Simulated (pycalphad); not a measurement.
Phase fractions of Al-13.85Si-3.062C (wt.%)

Computed with pycalphad from the COST 507 light-alloy database (1999), at 1 atm. The data set is of 1999 and partly superseded. Phase fractions are per mole of atoms.

| T (K) | LIQUID | AL4C3 | AL8SIC7 | AL4SIC4 | FCC_A1 | DIAMOND_A4 |
|---|---|---|---|---|---|---|
| 1850 | 0.853 | 0.147 | - | - | - | - |
| 1800 | 0.853 | 0.014 | 0.133 | - | - | - |
| 1750 | 0.851 | - | 0.149 | - | - | - |
| 1700 | 0.850 | - | 0.150 | - | - | - |
| 1650 | 0.849 | - | 0.151 | - | - | - |
| 1600 | 0.848 | - | 0.152 | - | - | - |
| 1550 | 0.848 | - | 0.152 | - | - | - |
| 1500 | 0.848 | - | 0.152 | - | - | - |
| 1450 | 0.848 | - | 0.152 | - | - | - |
| 1400 | 0.849 | - | 0.087 | 0.064 | - | - |
| 1350 | 0.850 | - | - | 0.150 | - | - |
| 1300 | 0.850 | - | - | 0.150 | - | - |
| 1250 | 0.850 | - | - | 0.150 | - | - |
| 1200 | 0.850 | - | - | 0.150 | - | - |
| 1150 | 0.850 | - | - | 0.150 | - | - |
| 1100 | 0.850 | - | - | 0.150 | - | - |
| 1050 | 0.850 | - | - | 0.150 | - | - |
| 1000 | 0.850 | - | - | 0.150 | - | - |
| 950 | 0.850 | - | - | 0.150 | - | - |
| 900 | 0.850 | - | - | 0.150 | - | - |
| 850 | - | - | - | 0.150 | 0.749 | 0.101 |
| 800 | - | - | - | 0.150 | 0.745 | 0.105 |
| 750 | - | - | - | 0.150 | 0.743 | 0.108 |
| 700 | - | - | - | 0.150 | 0.741 | 0.110 |
| 650 | - | - | 0.152 | - | 0.730 | 0.118 |
| 600 | - | - | 0.152 | - | 0.729 | 0.119 |
| 550 | - | - | 0.152 | - | 0.729 | 0.119 |
| 500 | - | - | 0.152 | - | 0.729 | 0.119 |

Database names, with the compositions (at.%) that they take in these runs: AL4C3: Al 56 C 43 Si 1; AL8SIC7: Al 50 C 44 Si 6; AL4SIC4: Al 44 C 44 Si 11. FCC_A1 is fcc; DIAMOND_A4 is diamond (Si).
